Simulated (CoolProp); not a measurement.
CHF3 (R23) at 271.46 K and 1 MPa flows at 8.7 m/s in a round tube of 1 mm bore and 45 µm roughness, fully developed (64/Re and Nu = 3.66 if laminar; Colebrook and Gnielinski if turbulent). Each further row changes one setting.

Model: reference Helmholtz-energy equation of state, Penoncello 2003, in CoolProp.

| case | Reynolds number | Darcy friction factor | pressure drop (Pa/m) | heat-transfer coefficient (W/(m² K)) | mass flow (kg/h) |
|---|---|---|---|---|---|
| as stated | 22200 | 0.0693 | 91900 | 2420 | 0.862 |
| velocity 17.4 m/s | 44300 | 0.0687 | 365000 | 4900 | 1.72 |
| diameter 2 mm | 44300 | 0.0517 | 34300 | 1810 | 3.45 |

Viscosity comes from a separate model (Shan 2000). Thermal conductivity comes from a separate model (Shan 2000).
